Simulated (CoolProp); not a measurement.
A single-stage vapour-compression cycle with the fluid: evaporating at 270.15 K (dew point), condensing at 337.15 K (bubble point), superheat 8 K, subcooling 2 K, compressor efficiency 0.85, no pressure losses. The same conditions are run with several fluids, on thermodynamics alone (safety and materials aside).

Model: reference Helmholtz-energy equation of state of each fluid (R365MFC: Lemmon 2016; cyclopentane: Gedanitz 2015; R21: Platzer 1990; ammonia: Gao 2020; isopentane: Lemmon 2006; CF3OCH3 (HFE-143m): Akasaka 2012), in CoolProp. The equations of Platzer and Polt are older, rougher fits.

```tsv
fluid	cooling COP	pressure ratio	discharge temperature (K)	refrigerating effect (kJ/kg)	volumetric capacity (kJ/m³)
R365MFC	2.47	14.0	337.2	125	128
cyclopentane	2.82	13.1	366.6	315	118
R21	2.75	9.27	391.9	181	516
ammonia	2.55	7.51	459.6	977	2920
isopentane	2.53	10.1	337.7	228	220
CF3OCH3 (HFE-143m)	2.24	6.79	351.2	110	1190
```

The compression ends wet for: R365MFC.
